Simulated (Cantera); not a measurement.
A closed system holds: 1 mol SiH4, 0.031 mol CH4, a varied amount of H2, at 1.33 mbar.

Cantera equilibrium calculation (NASA polynomials, part measured and part estimated; ideal gas, pure solids and liquids). Candidate condensed phases: C, C6H6, C7H8, C8H18, Si, SiC; 87 gas species. Mutual solubility and eutectic melting of coexisting phases are not modelled. Equilibrium is a limit: real reactors are often held back by kinetics, nucleation or transport.

Task: What condenses at these points (T in K, n(H2) in mol): (2025, 210); (975, 63); (2475, 63); (1875, 25); (1275, 63); (1875, 290)?

Result: 
| T (K) | n(H2) in mol | condensed phases | Si condensed (%) |
|---|---|---|---|
| 2025 | 210 | gas only | 0.0 |
| 975 | 63 | Si + SiC | 100.0 |
| 2475 | 63 | gas only | 0.0 |
| 1875 | 25 | Si + SiC | 79.6 |
| 1275 | 63 | Si + SiC | 100.0 |
| 1875 | 290 | SiC | 1.6 |
